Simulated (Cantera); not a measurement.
Cantera with NASA thermochemical tables; ideal gases at 1 bar, condensed phases pure. Values are per mole of reaction as written; species without (g) are pure solids or liquids, kept so even where they would boil at 1 bar.

2 FeCl3 + H2(g) ⇌ 2 HCl(g) + 2 FeCl2, with ΔH° = -69.5 kJ and ΔS° = 194.3 J/K at 300 K.

Task: How far is the shortcut ΔG° ≈ ΔH°(300 K) − T·ΔS°(300 K) from the full temperature-dependent value at 423, 473, 523, 573, 623, 673, 723, 773, 823 K?

Result: 
```json
[
 {"T (K)": "423", "shortcut (kJ)": "-151.7", "full (kJ)": "-151.4", "difference (kJ)": "-0.3", "difference in log10 K": "0.04", "condensed phases": "FeCl3(s), FeCl2(s)"},
 {"T (K)": "473", "shortcut (kJ)": "-161.4", "full (kJ)": "-160.7", "difference (kJ)": "-0.8", "difference in log10 K": "0.08", "condensed phases": "FeCl3(s), FeCl2(s)"},
 {"T (K)": "523", "shortcut (kJ)": "-171.1", "full (kJ)": "-169.7", "difference (kJ)": "-1.4", "difference in log10 K": "0.14", "condensed phases": "FeCl3(s), FeCl2(s)"},
 {"T (K)": "573", "shortcut (kJ)": "-180.8", "full (kJ)": "-178.6", "difference (kJ)": "-2.2", "difference in log10 K": "0.20", "condensed phases": "FeCl3(s), FeCl2(s)"},
 {"T (K)": "623", "shortcut (kJ)": "-190.6", "full (kJ)": "-180.3", "difference (kJ)": "-10.2", "difference in log10 K": "0.86", "condensed phases": "FeCl3(l), FeCl2(s)"},
 {"T (K)": "673", "shortcut (kJ)": "-200.3", "full (kJ)": "-181.2", "difference (kJ)": "-19.1", "difference in log10 K": "1.48", "condensed phases": "FeCl3(l), FeCl2(s)"},
 {"T (K)": "723", "shortcut (kJ)": "-210.0", "full (kJ)": "-181.7", "difference (kJ)": "-28.2", "difference in log10 K": "2.04", "condensed phases": "FeCl3(l), FeCl2(s)"},
 {"T (K)": "773", "shortcut (kJ)": "-219.7", "full (kJ)": "-182.1", "difference (kJ)": "-37.6", "difference in log10 K": "2.54", "condensed phases": "FeCl3(l), FeCl2(s)"},
 {"T (K)": "823", "shortcut (kJ)": "-229.4", "full (kJ)": "-182.2", "difference (kJ)": "-47.2", "difference in log10 K": "2.99", "condensed phases": "FeCl3(l), FeCl2(s)"}
]
```
The shortcut ignores heat capacities and the phase changes listed.
